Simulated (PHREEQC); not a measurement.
PHREEQC input (ion-association model, wateq4f.dat):

```
SOLUTION 1
  temp 25
  units mol/kgw
  pH 7 charge
  Cl 0.26
  Ni 0.13
  B 0.00066
  S(6) 0.0036
END
```

Output:

```
Initial solution 1.

-----------------------------Solution composition------------------------------

	Elements           Molality       Moles

	B                 6.600e-04   6.600e-04
	Cl                2.600e-01   2.600e-01
	Ni                1.300e-01   1.300e-01
	S(6)              3.600e-03   3.600e-03

----------------------------Description of solution----------------------------

                                       pH  =   2.268      Charge balance
                                       pe  =   4.000
                        Activity of water  =   0.994
                 Ionic strength (mol/kgw)  =   3.419e-01
                       Mass of water (kg)  =   1.000e+00
                 Total alkalinity (eq/kg)  =  -7.200e-03
                       Temperature (°C)  =  25.00
                  Electrical balance (eq)  =   1.992e-13
 Percent error, 100*(Cat-|An|)/(Cat+|An|)  =   0.00
                               Iterations  =  10
                                  Total H  = 1.110216e+02
                                  Total O  = 5.552260e+01

----------------------------Distribution of species----------------------------

                                               Log       Log       Log    mole V
   Species          Molality    Activity  Molality  Activity     Gamma  cm³/mol

   H+              6.938e-03   5.394e-03    -2.159    -2.268    -0.109      0.00
   OH-             2.781e-12   1.844e-12   -11.556   -11.734    -0.178     (0)
   H2O             5.551e+01   9.937e-01     1.744    -0.003     0.000     18.07
B             6.600e-04
   H3BO3           6.600e-04   7.141e-04    -3.180    -3.146     0.034     (0)
   H2BO3-          1.211e-10   7.618e-11    -9.917   -10.118    -0.201     (0)
Cl            2.600e-01
   Cl-             2.315e-01   1.554e-01    -0.635    -0.809    -0.173     (0)
   NiCl+           1.615e-02   1.181e-02    -1.792    -1.928    -0.136     (0)
   NiCl2           6.160e-03   6.665e-03    -2.210    -2.176     0.034     (0)
H(0)          3.808e-16
   H2              1.904e-16   2.060e-16   -15.720   -15.686     0.034     (0)
Ni            1.300e-01
   Ni+2            1.058e-01   3.027e-02    -0.976    -1.519    -0.543     (0)
   NiCl+           1.615e-02   1.181e-02    -1.792    -1.928    -0.136     (0)
   NiCl2           6.160e-03   6.665e-03    -2.210    -2.176     0.034     (0)
   NiSO4           1.888e-03   2.042e-03    -2.724    -2.690     0.034     (0)
   Ni(SO4)2-2      1.327e-07   3.795e-08    -6.877    -7.421    -0.543     (0)
   NiOH+           1.052e-09   7.697e-10    -8.978    -9.114    -0.136     (0)
   Ni(OH)2         9.494e-17   1.027e-16   -16.023   -15.988     0.034     (0)
   Ni(OH)3-        2.587e-25   1.892e-25   -24.587   -24.723    -0.136     (0)
O(0)          0.000e+00
   O2              0.000e+00   0.000e+00   -61.047   -61.013     0.034     (0)
S(6)          3.600e-03
   NiSO4           1.888e-03   2.042e-03    -2.724    -2.690     0.034     (0)
   SO4-2           1.450e-03   3.460e-04    -2.839    -3.461    -0.622     (0)
   HSO4-           2.623e-04   1.815e-04    -3.581    -3.741    -0.160     (0)
   Ni(SO4)2-2      1.327e-07   3.795e-08    -6.877    -7.421    -0.543     (0)

------------------------------Saturation indices-------------------------------

  Phase               SI** log IAP   log K(298 K,   1 atm)

  Bunsenite        -9.44      3.01   12.45  NiO
  H2(g)           -12.54    -15.69   -3.15  H2
  H2O(g)           -1.51     -0.00    1.51  H2O
  Morenosite       -2.64     -5.00   -2.36  NiSO4:7H2O
  Ni(OH)2          -7.79      3.01   10.80  Ni(OH)2
  Ni4(OH)6SO4     -27.94      4.06   32.00  Ni4(OH)6SO4
  O2(g)           -58.12    -61.01   -2.89  O2
  Retgersite       -2.96     -5.00   -2.04  NiSO4:6H2O

**For a gas, SI = log10(fugacity). Fugacity = pressure * phi / 1 atm.
  For ideal gases, phi = 1.
```

No solid was allowed to form. Rows of some solids may be left out of the saturation table. The pe isn't typed and stays at its default of 4, so the indices of metals, sulfur and redox gases mean little.
